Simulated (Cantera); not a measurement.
An adiabatic, constant-pressure homogeneous reactor starts with C₂H₄ : O₂ : N₂ = 1 : 5.66 : 67.9 (molar parts), at 1625 K and 3380 Torr. Integrator tolerance rtol = 1e-08.

Cantera simulation using GRI-Mech 3.0 (53 species, 325 reactions); the numbers are that mechanism's predictions, not measurements. GRI-Mech 3.0 was tuned for natural gas; its chemistry of ethylene as a main component is partial and can be far from experiment.

Task: What does this change do: pressure from 3380 Torr to 285 Torr?

Result: 
```tsv
quantity	before	after
time of steepest temperature rise	12.9 µs	0.133 ms
temperature at 6.00 s	2093 K	2085 K
equilibrium temperature	2093 K	2085 K
x(C₂H₄) at 6.00 s	<1e-12 (gas-phase equilibrium <1e-12)	<1e-12 (gas-phase equilibrium <1e-12)
x(O₂) at 6.00 s	0.0334 (gas-phase equilibrium 0.0334)	0.0335 (gas-phase equilibrium 0.0335)
x(O) at 6.00 s	0.000115 (gas-phase equilibrium 0.000115)	0.000373 (gas-phase equilibrium 0.000373)
x(C₂H₆) at 6.00 s	<1e-12 (gas-phase equilibrium <1e-12)	<1e-12 (gas-phase equilibrium <1e-12)
x(CH₂O) at 6.00 s	<1e-12 (gas-phase equilibrium <1e-12)	<1e-12 (gas-phase equilibrium <1e-12)
x(N₂O) at 6.00 s	5.35e-7 (gas-phase equilibrium 5.35e-7)	1.52e-7 (gas-phase equilibrium 1.52e-7)
```

Task: What does this change do: constant volume in place of constant pressure?

Result: 
```tsv
quantity	before	after
time of steepest temperature rise	12.9 µs	12.8 µs
temperature at 6.00 s	2093 K	2217 K
equilibrium temperature	2093 K	2217 K
x(C₂H₄) at 6.00 s	<1e-12 (gas-phase equilibrium <1e-12)	<1e-12 (gas-phase equilibrium <1e-12)
x(O₂) at 6.00 s	0.0334 (gas-phase equilibrium 0.0334)	0.0327 (gas-phase equilibrium 0.0327)
x(O) at 6.00 s	0.000115 (gas-phase equilibrium 0.000115)	0.000221 (gas-phase equilibrium 0.000221)
x(C₂H₆) at 6.00 s	<1e-12 (gas-phase equilibrium <1e-12)	<1e-12 (gas-phase equilibrium <1e-12)
x(CH₂O) at 6.00 s	<1e-12 (gas-phase equilibrium <1e-12)	<1e-12 (gas-phase equilibrium <1e-12)
x(N₂O) at 6.00 s	5.35e-7 (gas-phase equilibrium 5.35e-7)	8.25e-7 (gas-phase equilibrium 8.25e-7)
```
